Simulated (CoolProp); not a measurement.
The fluid at 298.15 K and 1.48 MPa is throttled through a valve to 0.558 MPa with no heat exchange. The same conditions are run with several fluids, on thermodynamics alone (safety and materials aside).

Values from CoolProp's reference Helmholtz-energy equation of state of each fluid (fluoroethane (R161): Wu 2012; propane: Lemmon 2009; n-dodecane: Lemmon 2004; isobutane: Bücker 2006; CF3OCH3 (HFE-143m): Akasaka 2012).

**Question.** Rank fluoroethane (R161), propane, n-dodecane, isobutane, CF3OCH3 (HFE-143m) by temperature change (K), highest first.

**Answer.** n-dodecane (+0.4), isobutane (+0.2), CF3OCH3 (HFE-143m) (-1.0), fluoroethane (R161) (-17.3), propane (-19.6)

```csv
fluid,final phase,final density (kg/m³)
fluoroethane (R161),"two-phase, vapour fraction 0.106",107
propane,"two-phase, vapour fraction 0.140",75.6
n-dodecane,liquid,746
isobutane,liquid,551
CF3OCH3 (HFE-143m),"two-phase, vapour fraction 0.008",818
```
